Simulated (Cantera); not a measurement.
A closed system holds: 1 mol CH3SiCl3, 0.72 mol C2H4, 960 mol H2.

Cantera equilibrium calculation (NASA polynomials, part measured and part estimated; ideal gas, pure solids and liquids). Candidate condensed phases: C, C6H6, C7H8, C8H18, Si, SiC; 109 gas species. The feed counts by its element totals alone. The tables' values for SiCl3 are old estimates. Rates play no part.

Problem. What condenses at these points (T in K, P in Pa): (2175, 18000); (2175, 100000); (1800, 18000); (2175, 1300); (1800, 560); (2025, 100); (2250, 100)?

Solution. 
```csv
T (K),P in Pa,condensed phases,Si condensed (%)
2175,18000,SiC,62.9
2175,100000,SiC,87.2
1800,18000,C + SiC,99.8
2175,1300,gas only,0.0
1800,560,C + SiC,98.4
2025,100,C,0.0
2250,100,gas only,0.0
```
